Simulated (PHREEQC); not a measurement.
PHREEQC input (ion-association model, wateq4f.dat):

```
SOLUTION 1
  temp 25
  units mmol/kgw
  pH 7 charge
  As(5) 0.96
  Cl 18
END
```

Output (species under 1e-08 mol/kgw left out):

```
Initial solution 1.

-----------------------------Solution composition------------------------------

	Elements           Molality       Moles

	As(5)             9.600e-04   9.600e-04
	Cl                1.800e-02   1.800e-02

----------------------------Description of solution----------------------------

                                       pH  =   1.788      Charge balance
                                       pe  =   4.000
                        Activity of water  =   0.999
                 Ionic strength (mol/kgw)  =   1.825e-02
                       Mass of water (kg)  =   1.000e+00
                 Total alkalinity (eq/kg)  =  -1.896e-02
                       Temperature (°C)  =  25.00
                  Electrical balance (eq)  =  -1.023e-12
 Percent error, 100*(Cat-|An|)/(Cat+|An|)  =  -0.00
                               Iterations  =   9
                                  Total H  = 1.110333e+02
                                  Total O  = 5.551006e+01

----------------------------Distribution of species----------------------------

                                               Log       Log       Log    mole V
   Species          Molality    Activity  Molality  Activity     Gamma  cm³/mol

   H+              1.825e-02   1.629e-02    -1.739    -1.788    -0.049      0.00
   H2O             5.551e+01   9.994e-01     1.744    -0.000     0.000     18.07
As(5)         9.600e-04
   H3AsO4          7.096e-04   7.126e-04    -3.149    -3.147     0.002     (0)
   H2AsO4-         2.504e-04   2.192e-04    -3.601    -3.659    -0.058     (0)
Cl            1.800e-02
   Cl-             1.800e-02   1.570e-02    -1.745    -1.804    -0.059     (0)

------------------------------Saturation indices-------------------------------

  Phase               SI** log IAP   log K(298 K,   1 atm)

  As2O5(cr)       -14.52     -6.29    8.23  As2O5
  H2(g)           -11.58    -14.73   -3.15  H2
  H2O(g)           -1.51     -0.00    1.51  H2O
  O2(g)           -60.04    -62.93   -2.89  O2

**For a gas, SI = log10(fugacity). Fugacity = pressure * phi / 1 atm.
  For ideal gases, phi = 1.
```

No solid was allowed to form. Rows of some solids may be left out of the saturation table. The pe isn't typed and stays at its default of 4, so the indices of metals, sulfur and redox gases mean little.
